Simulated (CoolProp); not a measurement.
A single-stage vapour-compression cycle with the fluid: evaporating at 218.15 K (dew point), condensing at 241.15 K (bubble point), superheat 2 K, subcooling 2 K, compressor efficiency 0.6, no pressure losses. The same conditions are run with several fluids, on thermodynamics alone (safety and materials aside).

Values from CoolProp's reference Helmholtz-energy equation of state of each fluid (ethane: Bücker 2006; R124: de Vries 1995; C3F8 (R218): Lemmon 2006; chlorine: Thol 2021; R1234yf: Lemmon 2022; R143a: Lemmon and Jacobsen 2000).

```json
[
 {"fluid": "ethane", "cooling COP": "5.06", "pressure ratio": "2.18", "discharge temperature (K)": "273.6", "refrigerating effect (kJ/kg)": "385", "volumetric capacity (kJ/m³)": "3210"},
 {"fluid": "R124", "cooling COP": "5.32", "pressure ratio": "3.72", "discharge temperature (K)": "268.6", "refrigerating effect (kJ/kg)": "165", "volumetric capacity (kJ/m³)": "134"},
 {"fluid": "C3F8 (R218)", "cooling COP": "5.14", "pressure ratio": "3.06", "discharge temperature (K)": "248.5", "refrigerating effect (kJ/kg)": "92.7", "volumetric capacity (kJ/m³)": "401"},
 {"fluid": "chlorine", "cooling COP": "5.12", "pressure ratio": "3.05", "discharge temperature (K)": "336.3", "refrigerating effect (kJ/kg)": "280", "volumetric capacity (kJ/m³)": "397"},
 {"fluid": "R1234yf", "cooling COP": "5.29", "pressure ratio": "3.21", "discharge temperature (K)": "263.0", "refrigerating effect (kJ/kg)": "170", "volumetric capacity (kJ/m³)": "305"},
 {"fluid": "R143a", "cooling COP": "5.26", "pressure ratio": "2.87", "discharge temperature (K)": "269.8", "refrigerating effect (kJ/kg)": "206", "volumetric capacity (kJ/m³)": "677"}
]
```
